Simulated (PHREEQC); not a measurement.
PHREEQC input (ion-association model, wateq4f.dat):

```
SOLUTION 1
  temp 20
  units mol/kgw
  pH 7 charge
  S(6) 0.24
  Cl 0.124
  Na 0.1
  Cu(2) 0.012
END
```

Output (species under 1e-10 mol/kgw left out):

```
Initial solution 1.

-----------------------------Solution composition------------------------------

	Elements           Molality       Moles

	Cl                1.240e-01   1.240e-01
	Cu(2)             1.200e-02   1.200e-02
	Na                1.000e-01   1.000e-01
	S(6)              2.400e-01   2.400e-01

----------------------------Description of solution----------------------------

                                       pH  =   0.667      Charge balance
                                       pe  =   4.000
                        Activity of water  =   0.987
                 Ionic strength (mol/kgw)  =   4.350e-01
                       Mass of water (kg)  =   1.000e+00
                 Total alkalinity (eq/kg)  =  -4.800e-01
                       Temperature (°C)  =  20.00
                  Electrical balance (eq)  =   8.994e-11
 Percent error, 100*(Cat-|An|)/(Cat+|An|)  =   0.00
                               Iterations  =   9
                                  Total H  = 1.114924e+02
                                  Total O  = 5.646622e+01

----------------------------Distribution of species----------------------------

                                               Log       Log       Log    mole V
   Species          Molality    Activity  Molality  Activity     Gamma  cm³/mol

   H+              2.793e-01   2.152e-01    -0.554    -0.667    -0.113      0.00
   H2O             5.551e+01   9.873e-01     1.744    -0.006     0.000     18.05
Cl            1.240e-01
   Cl-             1.234e-01   8.090e-02    -0.909    -1.092    -0.183     (0)
   CuCl+           5.735e-04   3.799e-04    -3.241    -3.420    -0.179     (0)
   CuCl2           1.413e-05   1.562e-05    -4.850    -4.806     0.043     (0)
   CuCl3-          6.185e-09   4.097e-09    -8.209    -8.388    -0.179     (0)
Cu(2)         1.200e-02
   Cu+2            8.526e-03   2.238e-03    -2.069    -2.650    -0.581     (0)
   CuSO4           2.886e-03   3.191e-03    -2.540    -2.496     0.043     (0)
   CuCl+           5.735e-04   3.799e-04    -3.241    -3.420    -0.179     (0)
   CuCl2           1.413e-05   1.562e-05    -4.850    -4.806     0.043     (0)
   CuCl3-          6.185e-09   4.097e-09    -8.209    -8.388    -0.179     (0)
   CuOH+           1.550e-10   1.027e-10    -9.810    -9.989    -0.179     (0)
Na            1.000e-01
   Na+             9.655e-02   6.894e-02    -1.015    -1.162    -0.146     (0)
   NaSO4-          3.449e-03   2.420e-03    -2.462    -2.616    -0.154     (0)
S(6)          2.400e-01
   HSO4-           2.007e-01   1.360e-01    -0.697    -0.867    -0.169     (0)
   SO4-2           3.296e-02   7.232e-03    -1.482    -2.141    -0.659     (0)
   NaSO4-          3.449e-03   2.420e-03    -2.462    -2.616    -0.154     (0)
   CuSO4           2.886e-03   3.191e-03    -2.540    -2.496     0.043     (0)

------------------------------Saturation indices-------------------------------

  Phase               SI** log IAP   log K(293 K,   1 atm)

  Antlerite       -15.73     -7.44    8.29  Cu3(OH)4SO4
  Atacamite       -11.98     -4.41    7.57  Cu2(OH)3Cl
  Brochantite     -24.11     -8.77   15.34  Cu4(OH)6SO4
  Chalcanthite     -2.16     -4.82   -2.66  CuSO4:5H2O
  Cu(OH)2         -10.16     -1.33    8.83  Cu(OH)2
  CuOCuSO4        -18.09     -6.11   11.97  CuO:CuSO4
  CuSO4            -8.03     -4.79    3.24  CuSO4
  H2(g)            -9.33    -12.46   -3.13  H2
  H2O(g)           -1.65     -0.01    1.64  H2O
  Halite           -3.82     -2.25    1.57  NaCl
  Langite         -26.06     -8.78   17.29  Cu4(OH)6SO4:H2O
  Melanothallite   -8.72     -4.83    3.88  CuCl2
  Mirabilite       -3.17     -4.52   -1.35  Na2SO4:10H2O
  O2(g)           -66.25    -69.11   -2.85  O2
  Tenorite         -9.13     -1.32    7.81  CuO
  Thenardite       -4.29     -4.46   -0.17  Na2SO4

**For a gas, SI = log10(fugacity). Fugacity = pressure * phi / 1 atm.
  For ideal gases, phi = 1.
```

This is a speciation only: nothing precipitates in the calculation. Rows of some solids may be left out of the saturation table. The pe isn't typed and stays at its default of 4, so the indices of metals, sulfur and redox gases mean little.
